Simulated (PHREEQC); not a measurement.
Dissolve 0.0068 mol HF, 0.057 mol NaF, 3.4e-05 mol H2SiF6 and 0.087 mol H2SO4 per kg of water at 79 °C. Closed to the air; pH follows from the charge balance.

Computed with PHREEQC (ion-association model, phreeqc.dat).

**Question.** Give the saturation index SI = log(IAP/K) of Chalcedony (SiO2), SiO2(a) (SiO2), Quartz (SiO2), before anything precipitates. Which could form?

**Answer.** Chalcedony -4.21; SiO2(a) -4.90; Quartz -3.93. All of them are undersaturated. (pH 1.45.)

At this temperature some constants are extrapolated from 25 °C, and those without enthalpy data are left unchanged. SiF6-2 is the database's only silicon fluoride.
